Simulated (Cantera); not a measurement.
An adiabatic, constant-volume homogeneous reactor starts with C₃H₈ : O₂ : N₂ = 1 : 3.33 : 12.5 (molar parts), at 1125 K and 0.434 atm.

Computed with Cantera and GRI-Mech 3.0 (53 species, 325 reactions). GRI-Mech 3.0 was tuned for natural gas; its chemistry of propane as a main component is partial and can be far from experiment.

x: mole fraction; the columns are a selection and need not sum to one.

| t (s) | T (K) | P (bar) | x C₃H₈ | x O₂ | x O | x C₂H₂ | x H₂O₂ | x CH₂CO |
|---|---|---|---|---|---|---|---|---|
| 2.00e-6 | 1125 | 0.440 | 0.0594 | 0.198 | 2.66e-11 | <1e-12 | 3.71e-12 | <1e-12 |
| 5.92e-6 | 1125 | 0.440 | 0.0594 | 0.198 | 1.23e-10 | <1e-12 | 7.87e-11 | <1e-12 |
| 1.75e-5 | 1125 | 0.440 | 0.0594 | 0.198 | 2.36e-10 | <1e-12 | 1.40e-9 | <1e-12 |
| 5.18e-5 | 1125 | 0.440 | 0.0594 | 0.198 | 2.98e-10 | <1e-12 | 1.81e-8 | <1e-12 |
| 0.000153 | 1125 | 0.440 | 0.0594 | 0.198 | 5.11e-10 | 1.86e-12 | 1.78e-7 | 2.01e-11 |
| 0.000453 | 1125 | 0.440 | 0.0594 | 0.198 | 1.62e-9 | 7.28e-11 | 1.32e-6 | 9.55e-10 |
| 0.00134 | 1125 | 0.440 | 0.0592 | 0.198 | [?] | [?] | [?] | [?] |
| 0.00397 | 1125 | 0.440 | 0.0588 | 0.198 | 3.16e-9 | 4.49e-8 | 5.77e-6 | 6.28e-7 |
| 0.0117 | 1126 | 0.441 | 0.0572 | 0.197 | 4.66e-9 | 5.15e-7 | 8.50e-6 | 7.29e-6 |
| 0.0347 | 1139 | 0.450 | 0.0487 | 0.191 | 2.40e-8 | 1.01e-5 | 2.98e-5 | 0.000146 |
| 0.103 | 2786 | 1.29 | <1e-12 | 0.00164 | 0.00184 | <1e-12 | 7.28e-8 | <1e-12 |
| 0.304 | 2786 | 1.29 | <1e-12 | 0.00164 | 0.00184 | <1e-12 | 7.28e-8 | <1e-12 |
| 0.900 | 2786 | 1.29 | <1e-12 | 0.00164 | 0.00184 | <1e-12 | 7.28e-8 | <1e-12 |

Task: Some entries are withheld; supply them.

Result: 
- 0.00134, x O: 2.78e-9
- 0.00134, x C₂H₂: 3.02e-9
- 0.00134, x H₂O₂: 3.91e-6
- 0.00134, x CH₂CO: 4.20e-8
